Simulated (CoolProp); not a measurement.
The fluid at 309.57 K and 0.0182 MPa flows at 0.089 m/s in a round tube of 10 mm bore and 15 µm roughness, fully developed (64/Re and Nu = 3.66 if laminar; Colebrook and Gnielinski if turbulent). The same conditions are run with several fluids, on thermodynamics alone (safety and materials aside).

The numbers come from the reference Helmholtz-energy equation of state of each fluid (cyclopentane: Gedanitz 2015; CHF3 (R23): Penoncello 2003; R142b: Lemmon 2006; ethane: Bücker 2006; CF4 (R14): Platzer 1990) in CoolProp. The equations of Platzer and Polt are older, rougher fits.

Task: Rank cyclopentane, CHF3 (R23), R142b, ethane, CF4 (R14) by Reynolds number, highest first.

Result: R142b (58.6), cyclopentane (58.0), CF4 (R14) (31.2), CHF3 (R23) (28.5), ethane (19.6)

```csv
fluid,Darcy friction factor,pressure drop (Pa/m),heat-transfer coefficient (W/(m² K)),mass flow (kg/h)
cyclopentane,1.10,0.218,4.48,0.0126
CHF3 (R23),2.24,0.440,5.16,0.0125
R142b,1.09,0.309,4.41,0.0180
ethane,3.27,0.275,8.19,0.00536
CF4 (R14),2.05,0.506,6.19,0.0157
```

Transport values come from each fluid's own correlations; those of cyclopentane, R142b, CF4 (R14) are estimates that may be off by 10 % or more.
